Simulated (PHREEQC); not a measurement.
0.73 mol of Pyrite (FeS2) reacts with 1 kg of water holding 0.05 mol/kgw KCl at 25 °C by the database's rate law, with log area -0.1 (m² per mol), exponents 0.67, 0.5 (O2) and -0.11 (H+). Oxygen alone is held at its pressure in air (log pO2 = -0.68). CO2 from the air is kept out. Precipitation was switched off in this run.

The numbers come from PHREEQC with the ion-association model, phreeqc.dat.

Predict pH, dissolved Fe (mol/kgw), dissolved S (mol/kgw) at time (s) = 200, 2000, 12600, 31700, 200000.


```csv
time (s),pH,dissolved Fe (mol/kgw),dissolved S (mol/kgw)
200,6.63,6.58e-8,1.32e-7
2000,5.83,5.68e-7,1.13e-6
12600,5.11,3.03e-6,6.06e-6
31700,4.76,6.99e-6,1.40e-5
200000,4.08,3.71e-5,7.42e-5
```

Along this series the solution becomes supersaturated in solids that the run did not let form, among them Hematite, Jarosite-K. Complexes and solids missing from the database can't appear.
